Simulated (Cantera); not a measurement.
An adiabatic, constant-pressure homogeneous reactor starts with C2H4 : O2 : N2 = 1 : 3.06 : 11.5 (molar parts), equivalence ratio 0.98, at 1348 K and 500000 Pa.

Detailed kinetics in Cantera: GRI-Mech 3.0 (53 species, 325 reactions). GRI-Mech 3.0 was tuned for natural gas; its chemistry of ethylene as a main component is partial and can be far from experiment.

One state of this run: T (K) = 1407; x C2H4 = 0.0562; x O2 = 0.186; x NO = 6.98e-10; x N2O = 2.81e-9; x C2H2 = 0.000280; x HCO = 4.19e-5. x: mole fraction; the columns are a selection and need not sum to one.

Which value of t (s) does it belong to?
(A) 0.399
(B) 3.01e-5
(C) 0.000453
(D) 0.00176

B, 3.01e-5
